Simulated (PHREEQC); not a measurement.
Predominance of Al at 25 °C: total Al 7e-06 mol/kgw, in an inert sodium salt; pH is set by adding NaOH or an inert acid, and the ionic strength runs from 0.010 to 0.54 mol/kgw over the map. No CO2 enters from the air. The second axis is log10 of total S(6) in mol/kgw; Al is present as Al, under 0.21 atm of O2. Only these solids could form: Gibbsite, Basaluminite.  Each point names the form that holds most of the Al.

All values are PHREEQC results (ion-association model, wateq4f.dat), not measurements.

```
log total S(6) | pH from 1 to 9 in steps of 0.67
  -0.9 | c  c  c  c  c  c  c  a  a  a  a  a  d
 -1.32 | c  c  c  c  c  c  c  a  a  a  a  a  d
 -1.73 | b  c  c  c  c  c  c  a  a  a  a  a  d
 -2.15 | b  c  c  c  c  c  a  a  a  a  a  a  a
 -2.57 | b  b  c  c  c  c  a  a  a  a  a  a  a
 -2.98 | b  b  b  b  b  b  a  a  a  a  a  a  a
  -3.4 | b  b  b  b  b  b  a  a  a  a  a  a  a
 -3.82 | b  b  b  b  b  b  a  a  a  a  a  a  a
 -4.23 | b  b  b  b  b  b  a  a  a  a  a  a  a
 -4.65 | b  b  b  b  b  b  a  a  a  a  a  a  a
 -5.07 | b  b  b  b  b  b  a  a  a  a  a  a  a
 -5.48 | b  b  b  b  b  b  a  a  a  a  a  a  a
  -5.9 | b  b  b  b  b  b  a  a  a  a  a  a  a
```

Key: a = Gibbsite (solid), b = Al+3, c = AlSO4+, d = Al(OH)4-.

Phases and species missing from the database can't appear, and slow reactions may keep a real system off this map.
